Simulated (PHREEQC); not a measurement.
Predominance of As at 40 °C: total As 9e-07 mol/kgw, P 0.00018, Cl 0.006, in an inert sodium salt; pH is set by adding NaOH or an inert acid, and the ionic strength runs from 0.020 to 0.47 mol/kgw over the map. No CO2 enters from the air. The second axis is pe, inside the stability field of water, with full redox equilibrium. Only these solids could form: Arsenolite, As_native.  Each point names the form that holds most of the As.

All values are PHREEQC results (ion-association model, wateq4f.dat), not measurements.

### Question
Which form predominates at each of these points? (1) pH 6, pe -1 (Eh -0.06 V); (2) pH 1, pe 17 (Eh 1.06 V); (3) pH 13, pe -1 (Eh -0.06 V); (4) pH 5, pe 5 (Eh 0.31 V); (5) pH 4, pe 2 (Eh 0.12 V); (6) pH 13, pe 2 (Eh 0.12 V); (7) pH 1, pe 14 (Eh 0.87 V).

### Answer
(1) H3AsO3 (aq); (2) H3AsO4 (aq); (3) AsO4-3; (4) H2AsO4-; (5) H3AsO3 (aq); (6) AsO4-3; (7) H3AsO4 (aq).

Phases and species missing from the database can't appear, and slow reactions may keep a real system off this map. H3PO4, which wateq4f.dat lacks, is added to it with the constant of phreeqc.dat. Away from 25 °C the constants follow the database's enthalpies or fits; those with neither stay at their 25 °C values. Bromine and chlorine redox is not in the database.
